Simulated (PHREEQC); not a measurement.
PHREEQC input (ion-association model, wateq4f.dat):

```
SOLUTION 1
  temp 25
  units mmol/kgw
  pH 7 charge
  F 1.144
  K 0.044
  S(6) 6.1
END
```

Output (species under 1e-08 mol/kgw left out):

```
Initial solution 1.

-----------------------------Solution composition------------------------------

	Elements           Molality       Moles

	F                 1.144e-03   1.144e-03
	K                 4.400e-05   4.400e-05
	S(6)              6.100e-03   6.100e-03

----------------------------Description of solution----------------------------

                                       pH  =   2.048      Charge balance
                                       pe  =   4.000
                        Activity of water  =   1.000
                 Ionic strength (mol/kgw)  =   1.374e-02
                       Mass of water (kg)  =   1.000e+00
                 Total alkalinity (eq/kg)  =  -1.330e-02
                       Temperature (°C)  =  25.00
                  Electrical balance (eq)  =   3.990e-17
 Percent error, 100*(Cat-|An|)/(Cat+|An|)  =   0.00
                               Iterations  =  10
                                  Total H  = 1.110257e+02
                                  Total O  = 5.553062e+01

----------------------------Distribution of species----------------------------

                                               Log       Log       Log    mole V
   Species          Molality    Activity  Molality  Activity     Gamma  cm³/mol

   H+              9.919e-03   8.955e-03    -2.004    -2.048    -0.044      0.00
   H2O             5.551e+01   9.997e-01     1.744    -0.000     0.000     18.07
F             1.144e-03
   HF              1.049e-03   1.052e-03    -2.979    -2.978     0.001     (0)
   F-              8.846e-05   7.836e-05    -4.053    -4.106    -0.053     (0)
   H2F2            2.877e-06   2.886e-06    -5.541    -5.540     0.001     (0)
   HF2-            3.572e-07   3.164e-07    -6.447    -6.500    -0.053     (0)
K             4.400e-05
   K+              4.328e-05   3.836e-05    -4.364    -4.416    -0.052     (0)
   KSO4-           7.174e-07   6.402e-07    -6.144    -6.194    -0.049     (0)
S(6)          6.100e-03
   SO4-2           3.774e-03   2.375e-03    -2.423    -2.624    -0.201     (0)
   HSO4-           2.326e-03   2.068e-03    -2.633    -2.684    -0.051     (0)
   KSO4-           7.174e-07   6.402e-07    -6.144    -6.194    -0.049     (0)

------------------------------Saturation indices-------------------------------

  Phase               SI** log IAP   log K(298 K,   1 atm)

  H2(g)           -12.10    -15.25   -3.15  H2
  H2O(g)           -1.51     -0.00    1.51  H2O
  O2(g)           -59.00    -61.89   -2.89  O2

**For a gas, SI = log10(fugacity). Fugacity = pressure * phi / 1 atm.
  For ideal gases, phi = 1.
```

Precipitation was switched off in this run. Rows of some solids may be left out of the saturation table. The pe isn't typed and stays at its default of 4, so the indices of metals, sulfur and redox gases mean little.
